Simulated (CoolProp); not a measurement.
CHF3 (R23) at 293.15 K and 3.01 MPa flows at 1.5 m/s in a round tube of 50 mm bore and 1.5 µm roughness, fully developed (64/Re and Nu = 3.66 if laminar; Colebrook and Gnielinski if turbulent). Each further row changes one setting.

Model: reference Helmholtz-energy equation of state, Penoncello 2003, in CoolProp.

| case | Reynolds number | Darcy friction factor | pressure drop (Pa/m) | heat-transfer coefficient (W/(m² K)) | mass flow (kg/h) |
|---|---|---|---|---|---|
| as stated | 582000 | 0.0133 | 37.1 | 399 | 1320 |
| velocity 3 m/s | 1160000 | 0.0120 | 135 | 726 | 2640 |
| diameter 100 mm | 1160000 | 0.0117 | 16.4 | 353 | 5280 |

Viscosity comes from a separate model (Shan 2000). Thermal conductivity comes from a separate model (Shan 2000).
